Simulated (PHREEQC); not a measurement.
1 g of hydrous ferric oxide (600 m²/g; 0.2 weak and 0.005 strong sites per Fe, Dzombak-Morel constants, diffuse double layer) in 1 kg of water with 0.001 mol/kgw of an inert sodium salt and 0.024 mmol/kgw ZnSO4, 0.79 mmol/kgw NaH2PO4 and 0.028 mmol/kgw CdCl2, at 25 °C; the pH is set by adding NaOH or the inert anion's acid. O2 is buffered at 0.21 atm. CO2 from the air is kept out. No solid was allowed to form.

The series has 13 steps of pH, from 3 to 11.

Equilibrium calculation in PHREEQC: ion-association model, wateq4f.dat.

### Question
Near which pH is half of the S sorbed, and on which side is more sorbed?

### Answer
Near pH 5.9, with more sorbed at lower pH.

### Question
Near which pH is half of the Zn sorbed, and on which side is more sorbed?

### Answer
Near pH 5.5, with more sorbed at higher pH.

### Question
Near which pH is half of the P sorbed, and on which side is more sorbed?

### Answer
Near pH 9.0, with more sorbed at lower pH.

H3PO4, which wateq4f.dat lacks, is added to it with the constant of phreeqc.dat. The database has no phosphate complexes of Zn, Cd. The oxide is taken as insoluble; below pH 4 it would dissolve.
